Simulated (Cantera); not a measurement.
An adiabatic, constant-pressure homogeneous reactor starts with C2H4 : O2 : N2 = 1 : 6.82 : 25.6 (molar parts), equivalence ratio 0.44, at 1573 K and 0.987 atm. Integrator tolerance rtol = 1e-08.

Model: GRI-Mech 3.0 (53 species, 325 reactions), integrated in Cantera. GRI-Mech 3.0 was tuned for natural gas; its chemistry of ethylene as a main component is partial and can be far from experiment.

| quantity | before | after |
|---|---|---|
| time of steepest temperature rise | 33.4 µs | 51.1 µs |
| temperature at 0.300 s | 2461 K | 2132 K |
| equilibrium temperature | 2461 K | 2125 K |
| x(C2H4) at 0.300 s | <1e-12 (gas-phase equilibrium <1e-12) | <1e-12 (gas-phase equilibrium <1e-12) |
| x(O2) at 0.300 s | 0.105 (gas-phase equilibrium 0.105) | 0.0602 (gas-phase equilibrium 0.0585) |
| x(CH4) at 0.300 s | <1e-12 (gas-phase equilibrium <1e-12) | <1e-12 (gas-phase equilibrium <1e-12) |
| x(C2H2) at 0.300 s | <1e-12 (gas-phase equilibrium <1e-12) | <1e-12 (gas-phase equilibrium <1e-12) |
| x(NO) at 0.300 s | 0.0149 (gas-phase equilibrium 0.0149) | 0.00251 (gas-phase equilibrium 0.00589) |
| x(CO2) at 0.300 s | 0.0544 (gas-phase equilibrium 0.0544) | 0.0318 (gas-phase equilibrium 0.0319) |

Question: What was changed between the two runs?
(A) C2H4 1 to 1.3 parts
(B) pressure from 0.987 atm to 7.99 atm
(C) N2 25.6 to 54 parts
(D) initial temperature 1573 to 1325 K

Answer: C, N2 25.6 to 54 parts
